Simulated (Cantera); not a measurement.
Titanium nitride, carbide and oxide coatings: Ti(NMe2)4 + NH3 + H2 + CH4

Charge: 1 mol Ti(NMe2)4, 1 mol NH3, 20 mol H2, 0.91 mol CH4, at 727 °C and 1.00 bar.

Equilibrium computed with Cantera from the NASA thermochemical tables; the gas is ideal and each condensed phase is pure. Candidate condensed phases: C, C6H6, C7H8, C8H18, Ti, TiC, TiN; 93 gas species. The feed counts by its element totals alone. TiN: taken at fixed stoichiometry. The numbers say what is thermodynamically allowed, not how fast it happens.

- x(H2) = 0.870
- x(CH4) = 0.0723
- x(N2) = 0.0574
- x(NH3) = 0.000113
- x(HCN) = 1.16e-6
- x(C2H6) = 1.06e-6
- n(C(graphite)) = 6.39 mol
- n(TiN(s)) = 1.00 mol
- gas amount = 34.80 mol
- log10 activity of Ti(α) (absent) = -12.06
